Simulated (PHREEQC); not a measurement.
PHREEQC input (ion-association model, wateq4f.dat):

```
SOLUTION 1
  temp 20
  units mol/kgw
  pH 7 charge
  Se(6) 0.095
  Na 0.19059
  Cl 0.102
  Fe(3) 0.034
END
```

Output:

```
Initial solution 1.

-----------------------------Solution composition------------------------------

	Elements           Molality       Moles

	Cl                1.020e-01   1.020e-01
	Fe(3)             3.400e-02   3.400e-02
	Na                1.906e-01   1.906e-01
	Se(6)             9.500e-02   9.500e-02

----------------------------Description of solution----------------------------

                                       pH  =   2.249      Charge balance
                                       pe  =   4.000
                        Activity of water  =   0.993
                 Ionic strength (mol/kgw)  =   4.406e-01
                       Mass of water (kg)  =   1.000e+00
                 Total alkalinity (eq/kg)  =  -6.741e-02
                       Temperature (°C)  =  20.00
                  Electrical balance (eq)  =   7.790e-12
 Percent error, 100*(Cat-|An|)/(Cat+|An|)  =   0.00
                               Iterations  =  12
                                  Total H  = 1.110431e+02
                                  Total O  = 5.590182e+01

----------------------------Distribution of species----------------------------

                                               Log       Log       Log    mole V
   Species          Molality    Activity  Molality  Activity     Gamma  cm³/mol

   H+              7.324e-03   5.640e-03    -2.135    -2.249    -0.114      0.00
   OH-             1.854e-12   1.195e-12   -11.732   -11.923    -0.191     (0)
   H2O             5.551e+01   9.930e-01     1.744    -0.003     0.000     18.05
Cl            1.020e-01
   Cl-             9.314e-02   6.097e-02    -1.031    -1.215    -0.184     (0)
   FeCl+2          7.385e-03   1.679e-03    -2.132    -2.775    -0.643     (0)
   FeCl2+          7.332e-04   5.374e-04    -3.135    -3.270    -0.135     (0)
   FeCl3           2.961e-06   3.277e-06    -5.529    -5.485     0.044     (0)
Fe(3)         3.400e-02
   Fe+3            1.126e-02   1.072e-03    -1.948    -2.970    -1.022     (0)
   FeCl+2          7.385e-03   1.679e-03    -2.132    -2.775    -0.643     (0)
   FeOH+2          3.971e-03   9.029e-04    -2.401    -3.044    -0.643     (0)
   Fe2(OH)2+4      3.903e-03   2.707e-05    -2.409    -4.567    -2.159     (0)
   Fe3(OH)4+5      9.269e-04   3.926e-07    -3.033    -6.406    -3.373     (0)
   FeCl2+          7.332e-04   5.374e-04    -3.135    -3.270    -0.135     (0)
   Fe(OH)2+        6.194e-05   4.341e-05    -4.208    -4.362    -0.154     (0)
   FeCl3           2.961e-06   3.277e-06    -5.529    -5.485     0.044     (0)
   Fe(OH)3         7.127e-10   7.888e-10    -9.147    -9.103     0.044     (0)
   Fe(OH)4-        1.473e-16   1.033e-16   -15.832   -15.986    -0.154     (0)
H(0)          4.280e-16
   H2              2.140e-16   2.369e-16   -15.670   -15.626     0.044     (0)
Na            1.906e-01
   Na+             1.906e-01   1.360e-01    -0.720    -0.866    -0.146     (0)
O(0)          0.000e+00
   O2              0.000e+00   0.000e+00   -62.820   -62.776     0.044     (0)
Se(6)         9.500e-02
   SeO4-2          8.731e-02   2.520e-02    -1.059    -1.599    -0.540     (0)
   HSeO4-          7.694e-03   5.639e-03    -2.114    -2.249    -0.135     (0)

------------------------------Saturation indices-------------------------------

  Phase               SI** log IAP   log K(293 K,   1 atm)

  Fe(OH)2.7Cl.3     5.77      2.73   -3.04  Fe(OH)2.7Cl0.3
  Fe(OH)3(a)       -1.12      3.77    4.89  Fe(OH)3
  Goethite          4.59      3.77   -0.82  FeOOH
  H2(g)           -12.50    -15.63   -3.13  H2
  H2O(g)           -1.64     -0.00    1.64  H2O
  Halite           -3.65     -2.08    1.57  NaCl
  Hematite         11.17      7.54   -3.62  Fe2O3
  Maghemite         1.16      7.54    6.39  Fe2O3
  O2(g)           -59.92    -62.78   -2.85  O2

**For a gas, SI = log10(fugacity). Fugacity = pressure * phi / 1 atm.
  For ideal gases, phi = 1.
```

This is a speciation only: nothing precipitates in the calculation. Examples of supersaturated solids here: Hematite (slow to form), Goethite (slow to form). Others may be too. Rows of some solids may be left out of the saturation table. The pe isn't typed and stays at its default of 4, so the indices of metals, sulfur and redox gases mean little.
